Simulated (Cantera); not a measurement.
Input: 1 mol CuO, 3.8 mol CO, 5.9 mol N₂, 0.43 mol C, held at 1975 K and 1.00 bar.

Equilibrium computed with Cantera from the NASA thermochemical tables; the gas is ideal and each condensed phase is pure. Candidate condensed phases: C, Cu, CuO, Cu₂O; 27 gas species. Equilibrium is a limit: real reactors are often held back by kinetics, nucleation or transport.

Base state: N₂ 0.580, CO 0.360, CO₂ 0.0561, Cu 0.00340, Cu₂ 1.29e-5 (mole fractions); condensed: Cu(l).

**Question.** What changes in the equilibrium state with this change: C from 0.43 to 2.3 mol?

**Answer.** 
```csv
species,before,after
N₂,0.580,0.550
CO,0.360,0.447
Cu,0.00340,0.00340
CO₂,0.0561,5.77e-6
Cu₂,1.29e-5,1.29e-5
"Cu(l), mol",0.965,0.963
"C(graphite), mol",0,1.30
```

**Question.** What changes in the equilibrium state with this change: CuO replaced by PbO?

**Answer.** 
```
species      before     after
----------  -------  --------
N₂            0.580     0.530
CO            0.360     0.329
Pb                0    0.0895
CO₂          0.0561    0.0510
Cu          0.00340         0
PbO               0  0.000258
Pb₂               0   4.09e-5
Cu₂         1.29e-5         0
Cu(l), mol    0.965         0
```
Gases not in the tables: (PbO)n polymers. Further candidate phases: Pb, PbO, PbO₂, Pb₃O₄.
